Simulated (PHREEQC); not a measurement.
Part of a PHREEQC output (ion-association model, wateq4f.dat) (species under 1e-09 mol/kgw left out):

```
Initial solution 1.

-----------------------------Solution composition------------------------------

	Elements           Molality       Moles

	Na                5.000e-02   5.000e-02
	P                 8.100e-02   8.100e-02
	S(6)              2.500e-02   2.500e-02

----------------------------Description of solution----------------------------

                                       pH  =   1.791      Charge balance
                                       pe  =   4.000
                        Activity of water  =   0.997
                 Ionic strength (mol/kgw)  =   8.191e-02
                       Mass of water (kg)  =   1.000e+00
                 Total alkalinity (eq/kg)  =  -8.100e-02
                       Temperature (°C)  =  20.00
                  Electrical balance (eq)  =   3.463e-15
 Percent error, 100*(Cat-|An|)/(Cat+|An|)  =   0.00
                               Iterations  =  11
                                  Total H  = 1.112554e+02
                                  Total O  = 5.593022e+01

----------------------------Distribution of species----------------------------

                                               Log       Log       Log    mole V
   Species          Molality    Activity  Molality  Activity     Gamma  cm³/mol

   H+              1.940e-02   1.619e-02    -1.712    -1.791    -0.078      0.00
   H2O             5.551e+01   9.970e-01     1.744    -0.001     0.000     18.05
Na            5.000e-02
   Na+             4.870e-02   3.876e-02    -1.312    -1.412    -0.099     (0)
   NaSO4-          1.298e-03   1.040e-03    -2.887    -2.983    -0.096     (0)
   NaHPO4-         8.250e-09   6.613e-09    -8.084    -8.180    -0.096     (0)
P             8.100e-02
   H3PO4           5.171e-02   5.269e-02    -1.286    -1.278     0.008     (0)
   H2PO4-          2.929e-02   2.348e-02    -1.533    -1.629    -0.096     (0)
   HPO4-2          2.168e-07   8.749e-08    -6.664    -7.058    -0.394     (0)
   NaHPO4-         8.250e-09   6.613e-09    -8.084    -8.180    -0.096     (0)
S(6)          2.500e-02
   SO4-2           1.381e-02   5.530e-03    -1.860    -2.257    -0.397     (0)
   HSO4-           9.892e-03   7.825e-03    -2.005    -2.107    -0.102     (0)
   NaSO4-          1.298e-03   1.040e-03    -2.887    -2.983    -0.096     (0)

------------------------------Saturation indices-------------------------------

  Phase               SI** log IAP   log K(293 K,   1 atm)

  H2(g)           -11.58    -14.71   -3.13  H2
  H2O(g)           -1.64     -0.00    1.64  H2O
  Mirabilite       -3.74     -5.09   -1.35  Na2SO4:10H2O
  O2(g)           -61.75    -64.61   -2.85  O2
  Thenardite       -4.91     -5.08   -0.17  Na2SO4

**For a gas, SI = log10(fugacity). Fugacity = pressure * phi / 1 atm.
  For ideal gases, phi = 1.
```

Q: What share of the P does its main species hold, and what mean charge does dissolved P carry?

A: H3PO4 holds 64 % of the P; over all its species the charge per P is -0.36.

No solid was allowed to form. H3PO4, which wateq4f.dat lacks, is added to it with the constant of phreeqc.dat. Rows of some solids may be left out of the saturation table. The pe isn't typed and stays at its default of 4, so the indices of metals, sulfur and redox gases mean little.
